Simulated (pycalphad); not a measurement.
**Phase fractions of Mg-4.33Si-6.78Cu (at.%)**

All values are pycalphad results on the COST 507 light-alloy database (1999) (1 atm), not direct measurements. These are 1990s assessments: newer ones move some temperatures and phases. Phase fractions are per mole of atoms. Kinetics are ignored, which matters at the lower temperatures.

```json
[
 {"T (°C)": "727", "liquid": "1.000", "MG2SI": "-", "hcp": "-", "CUMG2": "-"},
 {"T (°C)": "677", "liquid": "0.982", "MG2SI": "0.018", "hcp": "-", "CUMG2": "-"},
 {"T (°C)": "627", "liquid": "[?]", "MG2SI": "[?]", "hcp": "-", "CUMG2": "-"},
 {"T (°C)": "577", "liquid": "0.901", "MG2SI": "0.084", "hcp": "0.015", "CUMG2": "-"},
 {"T (°C)": "527", "liquid": "0.545", "MG2SI": "0.103", "hcp": "0.352", "CUMG2": "-"},
 {"T (°C)": "477", "liquid": "-", "MG2SI": "0.130", "hcp": "0.668", "CUMG2": "0.203"},
 {"T (°C)": "427", "liquid": "-", "MG2SI": "0.130", "hcp": "0.667", "CUMG2": "0.203"},
 {"T (°C)": "377", "liquid": "-", "MG2SI": "0.130", "hcp": "0.667", "CUMG2": "0.203"},
 {"T (°C)": "327", "liquid": "-", "MG2SI": "0.130", "hcp": "0.667", "CUMG2": "0.203"},
 {"T (°C)": "277", "liquid": "-", "MG2SI": "0.130", "hcp": "0.667", "CUMG2": "0.203"},
 {"T (°C)": "227", "liquid": "-", "MG2SI": "0.130", "hcp": "0.667", "CUMG2": "0.203"},
 {"T (°C)": "177", "liquid": "-", "MG2SI": "0.130", "hcp": "0.667", "CUMG2": "0.203"},
 {"T (°C)": "127", "liquid": "-", "MG2SI": "0.130", "hcp": "0.667", "CUMG2": "0.203"},
 {"T (°C)": "77", "liquid": "-", "MG2SI": "0.130", "hcp": "0.667", "CUMG2": "0.203"}
]
```

Problem. Complete the blanks.

Solution. 
- 627, liquid: 0.944
- 627, MG2SI: 0.056

Database names, with the compositions (at.%) that they take in these runs: MG2SI: Mg 67 Si 33; CUMG2: Mg 67 Cu 33.
